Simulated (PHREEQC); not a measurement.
# Buffer

Make-up at 35 °C: 0.053 mol/kgw NaHSO4, 0.00013 mol/kgw NaOH and 0.00026 mol/kgw KCl. Closed to the air; pH follows from the charge balance.

The numbers come from PHREEQC with the ion-association model, wateq4f.dat.

Each row changes one thing in this solution. Precipitation was switched off in this run.

| case | pH | ionic strength (mol/kgw) | Na+ (mol/kgw) | HSO4- (mol/kgw) | SO4-2 (mol/kgw) | NaSO4- (mol/kgw) | SI of Mirabilite (Na2SO4:10H2O) |
|---|---|---|---|---|---|---|---|
| as made | 1.68 | 0.0993 | 0.0508 | 0.0277 | 0.0230 | 0.00228 | -4.22 |
| diluted 5-fold with water | 2.20 | 0.0246 | 0.0104 | 0.00342 | 0.00696 | 0.000212 | -5.85 |
| KCl left out | 1.68 | 0.0991 | 0.0508 | 0.0277 | 0.0230 | 0.00228 | -4.22 |
| diluted 100-fold with water | 3.32 | 0.00154 | 0.000530 | 2.59e-5 | 0.000503 | 1.19e-6 | -9.30 |
| NaHSO4 from 0.053 to 0.265 mol/kgw | 1.18 | 0.400 | (withheld) | 0.178 | 0.0674 | (withheld) | -2.73 |
| 0.0011 mol/kgw Sr(NO3)2 added | 1.68 | 0.101 | 0.0509 | 0.0275 | 0.0228 | 0.00224 | -4.23 |
| NaHSO4 from 0.053 to 0.0053 mol/kgw | 2.45 | 0.0136 | 0.00536 | 0.00122 | 0.00400 | 7.13e-5 | -6.58 |

Question: Some entries are withheld; supply them.

Answer: 
- NaHSO4 from 0.053 to 0.265 mol/kgw, Na+ (mol/kgw): 0.245
- NaHSO4 from 0.053 to 0.265 mol/kgw, NaSO4- (mol/kgw): 0.0196

Some of these states are supersaturated (in Celestite, for instance).
